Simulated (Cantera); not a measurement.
Charge: 1 mol Si, 0.23 mol O₂, 5.3 mol N₂, equilibrated at 29000 Pa.

Method: chemical equilibrium by Gibbs-energy minimisation in Cantera with the NASA 1993 tables (ideal gas, pure condensed phases). Candidate condensed phases: Si, SiO₂, Si₂N₂O, Si₃N₄; 16 gas species. N₂ is the only nitrogen source here; it is nearly inert below about 1500 K, so the nitride shown seldom forms there in practice. Mutual solubility and eutectic melting of coexisting phases are not modelled. Equilibrium is a limit: real reactors are often held back by kinetics, nucleation or transport.

Over these rows the condensed part is Si₂N₂O(s) + Si₃N₄(s). Partial pressures as log10 of bar:

| T (K) | 1000/T (1/K) | log p SiO | log p N₂ |
|---|---|---|---|
| 1473 | 0.6789 | -7.69 | -0.54 |
| 1573 | 0.6357 | -6.39 | -0.54 |
| 1673 | 0.5977 | ? | -0.54 |
| 1773 | 0.5640 | -4.24 | -0.54 |
| 1873 | 0.5339 | -3.34 | -0.54 |
| 1973 | 0.5068 | -2.54 | -0.54 |

Problem. Fit log p(SiO) = a + b·(1000/T) to the five rows, give the apparent enthalpy, and predict the row at 1673 K.

Solution. Means: 1000/T = 0.5839, log p = -4.840. Sxy = -0.615310, Sxx = 0.0205487, so b = -29.94 and a = -4.840 − (-29.94)×0.5839 = 12.64.
Apparent enthalpy: −19.145 × (-29.94) = 573 kJ/mol. With the condensed phases at unit activity, Si₂N₂O(s) = SiO(g) + 1/3 Si₃N₄(s) + 1/3 N₂(g) links this pressure to the main gases: over the six rows their terms move log p by +0.00 in all, so the slope is close to that reaction's ΔH°. The five rows lie within 0.01 of the line.
Prediction at 1673 K: 12.64 + (-29.94)×0.5977 = -5.26. The computed value is -5.25, 0.01 from the line.
